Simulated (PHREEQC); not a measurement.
Consider water at 25 °C with 18 mmol/kgw NH4HF2, 0.08 mmol/kgw H2SiF6, 150 mmol/kgw H3PO4 and 71 mmol/kgw H2SO4. It is in equilibrium with CO2 at log p = -2 (atm). Otherwise closed; pH follows from the charge balance.

All values are PHREEQC results (ion-association model, phreeqc.dat), not measurements.

The ionic strength comes out as 0.122 mol/kgw. What activity coefficients do HF2-, NH4SO4-, HSO4-, SO4-2, NH4+ get?

HF2- 0.77, NH4SO4- 0.77, HSO4- 0.77, SO4-2 0.35, NH4+ 0.73.

No solid was allowed to form. SiF6-2 is the database's only silicon fluoride.
